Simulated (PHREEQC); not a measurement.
Na2CO3 is added in steps, without added water, to 1 kg of water holding 0.002 mol/kgw HF, 0.0019 mol/kgw (NH4)2SiF6, 1.7e-05 mol/kgw H3AsO4 and 0.014 mol/kgw HCl, at 25 °C. Oxygen is held at 0.21 atm. No CO2 enters from the air. Only these solids could form: Chalcedony, Halite, Nahcolite, Natron.

Base run: PHREEQC, ion-association model, wateq4f.dat. Each further column changes one thing. The table gives H2AsO4- (mol/kgw).

| Na2CO3 added (mol) | base | (NH4)2SiF6 replaced by H4SiO4 at the same molality | H3AsO4 from 1.7e-05 to 1.53e-05 mol/kgw | diluted 10-fold with water | no solid may form |
|---|---|---|---|---|---|
| 0 | 5.50e-6 | 5.23e-6 | 4.95e-6 | 1.34e-6 | 5.49e-6 |
| 0.004875 | 1.02e-5 | 9.81e-6 | 9.15e-6 | 1.79e-9 | 1.02e-5 |
| 0.01219 | 1.67e-5 | 1.17e-5 | 1.50e-5 | 4.30e-10 | 1.67e-5 |
| 0.01706 | 1.26e-5 | 2.23e-7 | 1.13e-5 | 2.87e-10 | 1.26e-5 |
| 0.02194 | 4.79e-6 | 4.22e-8 | 4.30e-6 | 2.16e-10 | 4.80e-6 |
| 0.02681 | 1.74e-7 | 2.37e-8 | 1.56e-7 | 1.74e-10 | 1.85e-7 |
| 0.03413 | 5.00e-8 | 1.45e-8 | 4.50e-8 | 1.34e-10 | 5.33e-8 |
| 0.039 | 3.36e-8 | 1.16e-8 | 3.03e-8 | 1.17e-10 | 3.58e-8 |

SiF6-2 is the database's only silicon fluoride. In at least one series the solution becomes supersaturated in solids that the run did not let form, among them Chalcedony.
